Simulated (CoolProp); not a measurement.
The fluid at 298.15 K and 0.189 MPa is compressed adiabatically to 0.845 MPa with isentropic efficiency 0.85. The same conditions are run with several fluids, on thermodynamics alone (safety and materials aside).

Values from CoolProp's reference Helmholtz-energy equation of state of each fluid (R124: de Vries 1995; vinyl chloride: Thol 2022; R142b: Lemmon 2006; R1123: Akasaka 2020; CF4 (R14): Platzer 1990). The equations of Platzer and Polt are older, rougher fits.

```
fluid           work (kJ/kg)  final temperature (K)  final density (kg/m³)
--------------  ------------  ---------------------  ---------------------
R124                    31.2                  348.7                   46.3
vinyl chloride          74.4                  385.1                   17.8
R142b                   43.1                  356.8                   32.8
R1123                   56.4                  365.5                   23.9
CF4 (R14)               54.4                  373.0                   24.3
```
